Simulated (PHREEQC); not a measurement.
Part of a PHREEQC output (ion-association model, wateq4f.dat) (species under 1e-09 mol/kgw left out):

```
Initial solution 1.

-----------------------------Solution composition------------------------------

	Elements           Molality       Moles

	Br                5.500e-05   5.500e-05
	C(4)              1.200e-01   1.200e-01
	Cl                1.100e-03   1.100e-03
	K                 2.412e-01   2.412e-01

----------------------------Description of solution----------------------------

                                       pH  =  11.497      Charge balance
                                       pe  =   4.000
                        Activity of water  =   0.994
                 Ionic strength (mol/kgw)  =   3.580e-01
                       Mass of water (kg)  =   1.000e+00
                 Total alkalinity (eq/kg)  =   2.400e-01
                       Total CO2 (mol/kg)  =   1.200e-01
                       Temperature (°C)  =  20.00
                  Electrical balance (eq)  =  -1.868e-13
 Percent error, 100*(Cat-|An|)/(Cat+|An|)  =  -0.00
                               Iterations  =   9
                                  Total H  = 1.110188e+02
                                  Total O  = 5.586942e+01

----------------------------Distribution of species----------------------------

                                               Log       Log       Log    mole V
   Species          Molality    Activity  Molality  Activity     Gamma  cm³/mol

   OH-             3.201e-03   2.118e-03    -2.495    -2.674    -0.179     (0)
   H2O             5.551e+01   9.938e-01     1.744    -0.003     0.000     18.05
Br            5.500e-05
   Br-             5.500e-05   4.030e-05    -4.260    -4.395    -0.135     (0)
C(4)          1.200e-01
   CO3-2           1.168e-01   3.017e-02    -0.933    -1.520    -0.588     (0)
   HCO3-           3.201e-03   2.282e-03    -2.495    -2.642    -0.147     (0)
   CO2             1.623e-08   1.763e-08    -7.790    -7.754     0.036     (0)
Cl            1.100e-03
   Cl-             1.100e-03   7.367e-04    -2.959    -3.133    -0.174     (0)
K             2.412e-01
   K+              2.412e-01   1.615e-01    -0.618    -0.792    -0.174     (0)

------------------------------Saturation indices-------------------------------

  Phase               SI** log IAP   log K(293 K,   1 atm)

  CO2(g)           -6.35     -7.75   -1.41  CO2
  H2(g)           -30.99    -34.12   -3.13  H2
  H2O(g)           -1.64     -0.00    1.64  H2O
  O2(g)           -22.93    -25.78   -2.85  O2

**For a gas, SI = log10(fugacity). Fugacity = pressure * phi / 1 atm.
  For ideal gases, phi = 1.
```

**Question.** What share of the C does its main species hold, and what mean charge does dissolved C carry?

**Answer.** CO3-2 holds 97 % of the C; over all its species the charge per C is -1.97.

This is a speciation only: nothing precipitates in the calculation. Species that the database lacks are ignored. Rows of some solids may be left out of the saturation table. The pe isn't typed and stays at its default of 4, so the indices of metals, sulfur and redox gases mean little.
